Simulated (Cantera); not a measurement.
A freely propagating, adiabatic, planar premixed flame of 4.16 % C₂H₆, 20.1 % O₂, 75.7 % N₂, equivalence ratio 0.72, unburnt at 300 K and 100000 Pa; mixture-averaged transport, grid criteria slope 0.08 and curve 0.16, no radiation.

Computed with Cantera and GRI-Mech 3.0 (53 species, 325 reactions). Burning velocities carry a grid error of a few per cent, more on coarse grids.

**Question.** Predict: laminar burning velocity; thermal thickness; peak x(CH₂CO); peak x(H); peak x(HCN); peak x(CH₃).

**Answer.** 
```
Property                     Result
------------------------  ---------
laminar burning velocity  26.1 cm/s
thermal thickness          0.511 mm
peak x(CH₂CO)              0.000612
peak x(H)                   0.00226
peak x(HCN)                 2.31e-7
peak x(CH₃)                0.000916
```
